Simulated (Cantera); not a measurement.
Charge: 1 mol Pb, 0.31 mol NH3, 62 mol CO, equilibrated at 0.133 bar.

These are equilibrium values from Cantera (NASA tables, ideal gas, pure condensed phases), not measurements of a reactor. Candidate condensed phases: C, C6H6, C7H8, C8H18, H2O, Pb, PbO, PbO2, Pb3O4; 139 gas species. Equilibrium is a limit: real reactors are often held back by kinetics, nucleation or transport. All values below are at 1250 °C.

Base state: CO 0.974, Pb 0.0157, H2 0.00730, N2 0.00243, CO2 6.88e-5 (mole fractions); condensed: gas only.

### Question
What changes in the equilibrium state with this change: 0.082 mol O2 added?

### Answer
| species | before | after |
|---|---|---|
| CO | 0.974 | 0.972 |
| Pb | 0.0157 | 0.0157 |
| H2 | 0.00730 | 0.00726 |
| CO2 | 6.88e-5 | 0.00253 |
| H2O | 1.38e-6 | 5.06e-5 |
| N2 | 0.00243 | 0.00244 |
